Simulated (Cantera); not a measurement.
# Dilute partial oxidation

An isothermal, constant-pressure homogeneous reactor starts with 1.27 % C2H4, 0.978 % O2, 97.8 % N2, equivalence ratio 3.9, at 1200 K and 9.60 bar.

Detailed kinetics in Cantera: GRI-Mech 3.0 (53 species, 325 reactions). GRI-Mech 3.0 was tuned for natural gas; its chemistry of ethylene as a main component is partial and can be far from experiment.

```csv
t (s),x C2H4,x O2,x H2O,x NO2,x NO,x CO2,x H2O2
0.000100,0.0127,0.00978,2.06e-11,<1e-12,<1e-12,<1e-12,<1e-12
0.000214,0.0127,0.00978,1.04e-10,<1e-12,<1e-12,<1e-12,<1e-12
0.000459,0.0127,0.00978,1.36e-9,<1e-12,<1e-12,<1e-12,<1e-12
0.000983,0.0127,0.00977,6.76e-7,<1e-12,<1e-12,3.68e-10,2.88e-8
0.00211,0.00591,0.00193,0.00505,8.73e-11,1.03e-9,0.000333,6.32e-7
0.00451,0.00494,0.000717,0.00572,2.76e-11,5.65e-10,0.000452,5.79e-8
0.00966,0.00445,0.000256,0.00593,7.04e-12,2.79e-10,0.000509,7.83e-9
0.0207,0.00413,8.69e-5,0.00599,1.68e-12,1.50e-10,0.000535,1.27e-9
0.0443,0.00387,2.75e-5,0.00600,<1e-12,9.65e-11,0.000549,2.28e-10
0.0950,0.00361,7.17e-6,0.00600,<1e-12,7.42e-11,0.000558,3.80e-11
0.203,0.00331,1.23e-6,0.00599,<1e-12,6.66e-11,0.000567,4.54e-12
0.436,0.00297,8.86e-8,0.00598,<1e-12,6.43e-11,0.000578,<1e-12
0.934,0.00260,8.21e-10,0.00595,<1e-12,5.58e-11,0.000599,<1e-12
2.00,0.00234,<1e-12,0.00591,<1e-12,3.26e-11,0.000639,<1e-12
```
x: mole fraction; the columns are a selection and need not sum to one.

Equilibrium at this temperature and pressure: C2H4 3.56e-5, O2 <1e-12, H2O 6.86e-7, NO2 <1e-12, NO <1e-12, CO2 6.04e-7, H2O2 <1e-12 (gas phase only).
